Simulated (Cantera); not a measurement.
A freely propagating, adiabatic, planar premixed flame of 11.2 % CH3OH, 14.0 % O2, 52.5 % N2, 22.3 % H2O, equivalence ratio 1.2, unburnt at 400 K and 1130 Torr; unity-Lewis-number transport, grid criteria slope 0.08 and curve 0.16, no radiation.

Model: GRI-Mech 3.0 (53 species, 325 reactions), integrated in Cantera. GRI-Mech 3.0 was tuned for natural gas; its chemistry of methanol as a main component is partial and can be far from experiment. Unity Lewis numbers drop preferential diffusion, which matters most where H2 and H carry the flame. Burning velocities carry a grid error of a few per cent, more on coarse grids.

x: mole fraction of selected species; z is measured from the peak of heat release.

```tsv
z (mm)	T (K)	u (m/s)	x CH3OH	x O2	x H2O	x O	x CH2O	x H2O2
-1.33	401	0.262	0.112	0.140	0.224	<1e-8	4.64e-6	7.00e-7
-0.884	407	0.266	0.111	0.139	0.224	<1e-8	___	___
-0.663	426	0.279	0.109	0.137	0.226	<1e-8	0.000115	1.72e-5
-0.442	520	0.344	0.100	0.128	0.237	<1e-8	0.000550	7.91e-5
-0.221	882	0.601	0.0642	0.0916	0.278	<1e-8	0.00230	0.000291
-0.110	1194	0.839	0.0319	0.0588	0.315	2.26e-7	0.00382	0.000361
0	1533	1.11	0.00186	0.0238	0.356	0.000230	0.00157	1.83e-5
0.110	1674	1.20	6.68e-7	0.00856	0.370	0.000843	2.86e-6	1.16e-6
0.221	1737	1.24	1.24e-8	0.00444	0.373	0.000628	9.19e-8	7.77e-7
0.442	1792	1.28	<1e-8	___	0.377	___	<1e-8	___
0.884	1827	1.30	<1e-8	0.000642	0.381	9.21e-5	<1e-8	1.67e-7
1.77	1845	1.31	<1e-8	0.000164	0.383	2.25e-5	<1e-8	5.44e-8
3.53	1852	1.31	<1e-8	3.82e-5	0.384	5.18e-6	<1e-8	1.48e-8
```

What belongs in the gaps?


- -0.884, x CH2O: 3.01e-5
- -0.884, x H2O2: 4.53e-6
- 0.442, x O2: 0.00192
- 0.442, x O: 0.000288
- 0.442, x H2O2: 3.98e-7
